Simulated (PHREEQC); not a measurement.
Solution (25 °C): 2.9 mmol/kgw H3AsO4, 4.7 mmol/kgw LiOH and 21 mmol/kgw LiCl. Closed to the air; pH follows from the charge balance.

Equilibrium calculation in PHREEQC: ion-association model, wateq4f.dat.

Each row changes one thing in this solution. Precipitation was switched off in this run.

```tsv
case	pH	ionic strength (mol/kgw)	HAsO4-2 (mol/kgw)	H2AsO4- (mol/kgw)
as made	7.17	0.0275	0.00180	0.00110
LiOH replaced by LiF at the same molality	___	0.0263	5.08e-7	0.00264
diluted 5-fold with water	___	0.00550	___	0.000220
diluted 100-fold with water	7.34	0.000275	1.78e-5	1.12e-5
0.0011 mol/kgw Na2CO3 added	8.70	___	___	4.99e-5
H3AsO4 replaced by Na2HAsO4 at the same molality	11.40	0.0377	0.00122	4.14e-8
```

Some entries are withheld; supply them.


- LiOH replaced by LiF at the same molality, pH: 3.24
- diluted 5-fold with water, pH: 7.27
- diluted 5-fold with water, HAsO4-2 (mol/kgw): 0.000360
- 0.0011 mol/kgw Na2CO3 added, ionic strength (mol/kgw): 0.0308
- 0.0011 mol/kgw Na2CO3 added, HAsO4-2 (mol/kgw): 0.00284

Species that the database lacks are ignored.
